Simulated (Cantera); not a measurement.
An adiabatic, constant-volume homogeneous reactor starts with C2H4 : O2 : N2 = 1 : 2.31 : 17.8 (molar parts), equivalence ratio 1.3, at 1700 K and 1.01 bar.

Detailed kinetics in Cantera: GRI-Mech 3.0 (53 species, 325 reactions). GRI-Mech 3.0 was tuned for natural gas; its chemistry of ethylene as a main component is partial and can be far from experiment.

x: mole fraction; the columns are a selection and need not sum to one.

| t (s) | T (K) | P (bar) | x C2H4 | x O2 | x CH4 | x HCO | x HCN |
|---|---|---|---|---|---|---|---|
| 9.00e-6 | 1700 | 1.01 | 0.0472 | 0.109 | 5.30e-7 | 1.37e-6 | <1e-12 |
| 2.71e-5 | 2559 | 1.63 | 2.41e-12 | (withheld) | (withheld) | (withheld) | (withheld) |
| 8.16e-5 | 2668 | 1.69 | <1e-12 | 0.00776 | <1e-12 | 1.36e-7 | 4.91e-10 |
| 0.000246 | 2795 | 1.76 | <1e-12 | 0.00552 | <1e-12 | 9.94e-8 | 2.34e-9 |
| 0.000740 | 2830 | 1.77 | <1e-12 | 0.00430 | <1e-12 | 8.98e-8 | 5.94e-9 |
| 0.00223 | 2825 | 1.77 | <1e-12 | 0.00400 | <1e-12 | 8.97e-8 | 7.50e-9 |
| 0.00671 | 2825 | 1.77 | <1e-12 | 0.00398 | <1e-12 | 8.97e-8 | 7.59e-9 |
| 0.0202 | 2825 | 1.77 | <1e-12 | 0.00398 | <1e-12 | 8.97e-8 | 7.59e-9 |
| 0.0608 | 2825 | 1.77 | <1e-12 | 0.00398 | <1e-12 | 8.97e-8 | 7.59e-9 |
| 0.183 | 2825 | 1.77 | <1e-12 | 0.00398 | <1e-12 | 8.97e-8 | 7.59e-9 |
| 0.551 | 2825 | 1.77 | <1e-12 | 0.00398 | <1e-12 | 8.97e-8 | 7.59e-9 |
| 1.66 | 2825 | 1.77 | <1e-12 | 0.00398 | <1e-12 | 8.97e-8 | 7.59e-9 |
| 5.00 | 2825 | 1.77 | <1e-12 | 0.00398 | <1e-12 | 8.97e-8 | 7.59e-9 |

### Question
Complete the blanks.

### Answer

- 2.71e-5, x O2: 0.0125
- 2.71e-5, x CH4: 1.88e-8
- 2.71e-5, x HCO: 1.90e-7
- 2.71e-5, x HCN: 1.32e-5
